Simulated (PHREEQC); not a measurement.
0.74 g of hydrous ferric oxide (600 m²/g; 0.2 weak and 0.005 strong sites per Fe, Dzombak-Morel constants, diffuse double layer) in 1 kg of water with 0.3 mol/kgw of an inert sodium salt and 3.8e-05 mol/kgw MnCl2 and 4.2e-05 mol/kgw NaAsO2, at 25 °C; the pH is set by adding NaOH or the inert anion's acid. No oxygen is let in. The system is closed to CO2. Nothing may precipitate in this run.

The numbers come from PHREEQC with the ion-association model, wateq4f.dat.

```
pH     Mn sorbed (%)  As sorbed (%)  surface charge σ (C/m²)  surface potential ψ (mV)
-----  -------------  -------------  -----------------------  ------------------------
4                0.0           96.2                    0.342                       122
4.67             0.0           98.7                    0.298                       115
5.33             0.7           99.4                    0.227                       102
6                9.3           99.6                    0.153                        82
6.67            48.2           99.7                    0.092                        59
7.33            86.6           99.7                    0.046                        34
8.67            99.9           99.6                   -0.028                       -22
9.33           100.0           99.0                   -0.070                       -49
10             100.0           95.9                   -0.126                       -73
10.67          100.0           79.0                   -0.196                       -94
11.33          100.0           31.4                   -0.270                      -110
12             100.0            3.4                   -0.325                      -118
```
